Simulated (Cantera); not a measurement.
Cantera with NASA thermochemical tables; ideal gases at 1 bar, condensed phases pure. Values are per mole of reaction as written; species without (g) are pure solids or liquids, kept so even where they would boil at 1 bar.

SrCl₂ + NO(g) ⇌ 2 Cl(g) + N(g) + SrO

| T (K) | ΔH° (kJ) | ΔS° (J/K) | ΔG° (kJ) | log10 K | condensed phases |
|---|---|---|---|---|---|
| 800 | 862.4 | 217.3 | 688.6 | -44.96 | SrCl₂(s), SrO(s) |
| 1000 | ? | ? | ? | ? | SrCl₂(s), SrO(s) |
| 1200 | 832.0 | 189.3 | 604.9 | -26.33 | SrCl₂(l), SrO(s) |
| 1400 | ? | ? | ? | ? | SrCl₂(l), SrO(s) |
| 1600 | ? | ? | ? | ? | SrCl₂(l), SrO(s) |

Complete the blanks.


- 1000, ΔH° (kJ): 860.4
- 1000, ΔS° (J/K): 215.1
- 1000, ΔG° (kJ): 645.3
- 1000, log10 K: -33.71
- 1400, ΔH° (kJ): 828.7
- 1400, ΔS° (J/K): 186.7
- 1400, ΔG° (kJ): 567.3
- 1400, log10 K: -21.17
- 1600, ΔH° (kJ): 825.4
- 1600, ΔS° (J/K): 184.5
- 1600, ΔG° (kJ): 530.2
- 1600, log10 K: -17.31
